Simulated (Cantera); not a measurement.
Standard-state values (1 bar) from the NASA 1993 polynomials, evaluated with Cantera. Values are per mole of reaction as written; species without (g) are pure solids or liquids, kept so even where they would boil at 1 bar.

Q: Between 300 and 675 K, where is each reaction favourable under standard conditions?
- 2 B + 6 NH4Cl → 3 N2(g) + 12 H2(g) + 2 BCl3(g)

A: 
- 2 B + 6 NH4Cl → 3 N2(g) + 12 H2(g) + 2 BCl3(g): ΔG° is 439 kJ at 300 K and -347 kJ at 675 K; it changes sign between 475 and 525 K. ΔH° is 1041 kJ and ΔS° 2056 J/K at 675 K.
